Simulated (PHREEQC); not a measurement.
NH3 is added in steps, without added water, to 1 kg of water holding 0.22 mol HF, 0.00038 mol (NH4)2SiF6 and 0.0016 mol HBF4, at 25 °C. Oxygen is held at 0.21 atm. The system is closed to CO2. Solids allowed: SiO2(a). Others were left out.

Base run: PHREEQC, ion-association model, wateq4f.dat. Each further column changes one thing. The table gives pH.

```tsv
NH3 added (mol)	base	0.0058 mol/kgw KOH added	(NH4)2SiF6 from 0.00038 to 0.000342 mol/kgw	HBF4 from 0.0016 to 0.0032 mol/kgw	no solid may form
0	1.92	2.03	1.92	1.89	1.92
0.034	2.46	2.53	2.46	2.44	2.46
0.068	2.81	2.86	2.81	2.80	2.81
0.119	3.24	3.29	3.24	3.22	3.24
0.153	3.55	3.60	3.55	3.53	3.55
0.187	3.96	4.06	3.96	3.94	3.96
0.221	5.34	6.50	5.34	5.08	5.34
0.272	8.65	8.72	8.66	8.57	8.65
0.306	8.90	8.94	8.90	8.85	8.90
0.34	9.06	9.09	9.06	9.02	9.06
```

wateq4f.dat counts part of the HF as a dimer, H2F2, which phreeqc.dat doesn't know; its constant is uncertain. SiF6-2 is the database's only silicon fluoride. Real BF4- forms and hydrolyses slowly; the run takes it at equilibrium.
